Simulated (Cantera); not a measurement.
Source: NASA polynomial tables (part measured, part estimated), evaluated in Cantera. Values are per mole of reaction as written; species without (g) are pure solids or liquids, kept so even where they would boil at 1 bar.

Fe + 6 CH₂Cl₂(g) → FeCl₃ + 3 CHCl₃(g) + 3 CH₃(g)

```csv
T (K),ΔH° (kJ),ΔS° (J/K),ΔG° (kJ),log10 K
598,368.6,84.3,318.2,-27.79
648,371.8,89.5,313.8,-25.30
698,374.8,94.0,309.2,-23.14
748,[?],[?],[?],[?]
798,[?],[?],[?],[?]
848,382.4,103.9,294.3,-18.13
898,384.4,106.2,289.1,-16.81
948,[?],[?],[?],[?]
998,387.5,109.4,278.3,-14.56
1048,[?],[?],[?],[?]
```

Fill in the missing entries.


- 748, ΔH° (kJ): 377.6
- 748, ΔS° (J/K): 97.8
- 748, ΔG° (kJ): 304.4
- 748, log10 K: -21.26
- 798, ΔH° (kJ): 380.1
- 798, ΔS° (J/K): 101.1
- 798, ΔG° (kJ): 299.4
- 798, log10 K: -19.60
- 948, ΔH° (kJ): 386.1
- 948, ΔS° (J/K): 108.0
- 948, ΔG° (kJ): 283.7
- 948, log10 K: -15.63
- 1048, ΔH° (kJ): 387.9
- 1048, ΔS° (J/K): 109.9
- 1048, ΔG° (kJ): 272.8
- 1048, log10 K: -13.60
